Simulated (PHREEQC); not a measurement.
Solution (25 °C): 0.61 mol/kgw KOH, 0.0006 mol/kgw Na2SiO3 and 0.00035 mol/kgw K2CO3. Closed to the air; pH follows from the charge balance.

Equilibrium calculation in PHREEQC: ion-association model, wateq4f.dat.

Q: Give the saturation index SI = log(IAP/K) of Quartz (SiO2), Chalcedony (SiO2), before anything precipitates. Which could form?

A: Quartz -4.11; Chalcedony -4.54. All of them are undersaturated. (pH 13.58.)
